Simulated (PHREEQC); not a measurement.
Dissolve 0.21 mol KOH, 4.5e-05 mol H4SiO4 and 0.0004 mol K3PO4 per kg of water at 25 °C. Closed to the air; pH follows from the charge balance.

Model: ion-association model, phreeqc.dat, run in PHREEQC.

Problem. Give the saturation index SI = log(IAP/K) of Chalcedony (SiO2), Quartz (SiO2), SiO2(a) (SiO2), before anything precipitates. Which could form?

Solution. Chalcedony -4.79; Quartz -4.37; SiO2(a) -5.63. All of them are undersaturated. (pH 13.17.)

A positive SI says that a solid can form, not how fast.
